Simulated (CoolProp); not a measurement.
The fluid at 272.76 K and 0.566 MPa is throttled through a valve to 0.383 MPa with no heat exchange. The same conditions are run with several fluids, on thermodynamics alone (safety and materials aside).

Model: reference Helmholtz-energy equation of state of each fluid (sulfur hexafluoride: Guder 2009; hydrogen chloride: Thol 2018; oxygen: Schmidt 1985; R1123: Akasaka 2020; nitrous oxide: Lemmon 2006), in CoolProp.

```
fluid                temperature change (K)  final density (kg/m³)
-------------------  ----------------------  ---------------------
sulfur hexafluoride                    -2.5                      …
hydrogen chloride                         …                      …
oxygen                                    …                      …
R1123                                     …                      …
nitrous oxide                          -2.5                      …
```

**Question.** What belongs in the gaps?

**Answer.** 
- sulfur hexafluoride, final density (kg/m³): 26.5
- hydrogen chloride, temperature change (K): -3.6
- hydrogen chloride, final density (kg/m³): 6.45
- oxygen, temperature change (K): -0.6
- oxygen, final density (kg/m³): 5.44
- R1123, temperature change (K): -3.4
- R1123, final density (kg/m³): 15.0
- nitrous oxide, final density (kg/m³): 7.72
